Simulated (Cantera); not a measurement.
What does this Cantera script print?

```python
import numpy as np
import cantera as ct

gas_names = """
    H HO2 H2 H2O H2O2 O OH O2 O3 Si SiH SiH2 SiH3 SiH4 SiO SiO2 Si2 Si3
""".split()
cond_names = """
    H2O(s) H2O(L) Si(cr) Si(L) SiO2(Lqz) SiO2(hqz) SiO2(L)
""".split()


def load(file, names, dense=False):
    # The tables refer to 1 bar. Condensed volumes are neglected.
    table = {s.name: s for s in ct.Species.list_from_file(file)}
    out = []
    for n in names:
        d = dict(table[n].input_data)
        d["thermo"] = dict(d["thermo"], **{"reference-pressure": 1e5})
        if dense:
            d["equation-of-state"] = {"model": "constant-volume", "density": "1e6 g/cm^3"}
        out.append(ct.Species.from_dict(d))
    return out


gas = ct.Solution(thermo="ideal-gas", species=load("nasa_gas.yaml", gas_names))
cond = {s.name: ct.Solution(thermo="fixed-stoichiometry", species=[s], name=s.name)
        for s in load("nasa_condensed.yaml", cond_names, dense=True)}
atoms = {
    'Si2H6': {'Si': 2, 'H': 6},
    'H2O': {'H': 2, 'O': 1},
    'H2': {'H': 2},
}
top_T = {}  # K; cautious upper limits of use, not melting points


def equilibrate(T, P, feed):
    n = {}
    for name, mol in feed.items():
        for a, k in atoms[name].items():
            n[a] = n.get(a, 0.0) + k * mol
    gas.TPX = T, P, n
    mass = sum(n.values()) * gas.mean_molecular_weight
    gas.equilibrate("TP")
    valid = [c for c in cond.values() if c.min_temp <= T <= top_T.get(c.name, c.max_temp)]
    mix = ct.Mixture([(gas, mass / gas.mean_molecular_weight)] + [(c, 0.0) for c in valid])
    mix.T, mix.P = T, P
    mix.equilibrate("TP", solver="vcs", rtol=1e-11, max_steps=5000)
    return mix


results = []
feed = {'Si2H6': 1, 'H2O': 5.3, 'H2': 36}  # mol
for P in [5, 21, 85, 350, 1400, 5900, 24000, 100000]:
    for T in [1473, 1523, 1573, 1623, 1673, 1723, 1773, 1823, 1873, 1923, 1973, 2023, 2073, 2123]:
        mix = equilibrate(T, P, feed)
        results.append((T, P, feed, dict(zip(mix.species_names, mix.species_moles))))

for T, P, feed, n in results:
    print(f"{T:7g} {P:10.4g}  " + (" + ".join(c for c in cond_names if n.get(c, 0) > 1e-12) or "gas only"))
```

Result:

```
   1473          5  SiO2(hqz)
   1523          5  SiO2(hqz)
   1573          5  SiO2(hqz)
   1623          5  SiO2(hqz)
   1673          5  SiO2(hqz)
   1723          5  gas only
   1773          5  gas only
   1823          5  gas only
   1873          5  gas only
   1923          5  gas only
   1973          5  gas only
   2023          5  gas only
   2073          5  gas only
   2123          5  gas only
   1473         21  SiO2(hqz)
   1523         21  SiO2(hqz)
   1573         21  SiO2(hqz)
   1623         21  SiO2(hqz)
   1673         21  SiO2(hqz)
   1723         21  SiO2(L)
   1773         21  gas only
   1823         21  gas only
   1873         21  gas only
   1923         21  gas only
   1973         21  gas only
   2023         21  gas only
   2073         21  gas only
   2123         21  gas only
   1473         85  SiO2(hqz)
   1523         85  SiO2(hqz)
   1573         85  SiO2(hqz)
   1623         85  SiO2(hqz)
   1673         85  SiO2(hqz)
   1723         85  SiO2(L)
   1773         85  SiO2(L)
   1823         85  gas only
   1873         85  gas only
   1923         85  gas only
   1973         85  gas only
   2023         85  gas only
   2073         85  gas only
   2123         85  gas only
   1473        350  SiO2(hqz)
   1523        350  SiO2(hqz)
   1573        350  SiO2(hqz)
   1623        350  SiO2(hqz)
   1673        350  SiO2(hqz)
   1723        350  SiO2(L)
   1773        350  SiO2(L)
   1823        350  SiO2(L)
   1873        350  SiO2(L)
   1923        350  gas only
   1973        350  gas only
   2023        350  gas only
   2073        350  gas only
   2123        350  gas only
   1473       1400  SiO2(hqz)
   1523       1400  SiO2(hqz)
   1573       1400  SiO2(hqz)
   1623       1400  SiO2(hqz)
   1673       1400  SiO2(hqz)
   1723       1400  SiO2(L)
   1773       1400  SiO2(L)
   1823       1400  SiO2(L)
   1873       1400  SiO2(L)
   1923       1400  SiO2(L)
   1973       1400  SiO2(L)
   2023       1400  gas only
   2073       1400  gas only
   2123       1400  gas only
   1473       5900  SiO2(hqz)
   1523       5900  SiO2(hqz)
   1573       5900  SiO2(hqz)
   1623       5900  SiO2(hqz)
   1673       5900  SiO2(hqz)
   1723       5900  SiO2(L)
   1773       5900  SiO2(L)
   1823       5900  SiO2(L)
   1873       5900  SiO2(L)
   1923       5900  SiO2(L)
   1973       5900  SiO2(L)
   2023       5900  SiO2(L)
   2073       5900  gas only
   2123       5900  gas only
   1473    2.4e+04  SiO2(hqz)
   1523    2.4e+04  SiO2(hqz)
   1573    2.4e+04  SiO2(hqz)
   1623    2.4e+04  SiO2(hqz)
   1673    2.4e+04  SiO2(hqz)
   1723    2.4e+04  SiO2(L)
   1773    2.4e+04  SiO2(L)
   1823    2.4e+04  SiO2(L)
   1873    2.4e+04  SiO2(L)
   1923    2.4e+04  SiO2(L)
   1973    2.4e+04  SiO2(L)
   2023    2.4e+04  SiO2(L)
   2073    2.4e+04  SiO2(L)
   2123    2.4e+04  SiO2(L)
   1473      1e+05  SiO2(hqz)
   1523      1e+05  SiO2(hqz)
   1573      1e+05  SiO2(hqz)
   1623      1e+05  SiO2(hqz)
   1673      1e+05  SiO2(hqz)
   1723      1e+05  SiO2(L)
   1773      1e+05  SiO2(L)
   1823      1e+05  SiO2(L)
   1873      1e+05  SiO2(L)
   1923      1e+05  SiO2(L)
   1973      1e+05  SiO2(L)
   2023      1e+05  SiO2(L)
   2073      1e+05  SiO2(L)
   2123      1e+05  SiO2(L)
```

Cantera equilibrium calculation (NASA polynomials, part measured and part estimated; ideal gas, pure solids and liquids). The feed counts by its element totals alone. The tables hold silica as quartz up to 1696 K and as liquid above; real silica turns to tridymite and cristobalite and melts near 1996 K. Gases not in the tables: Si(OH)4.
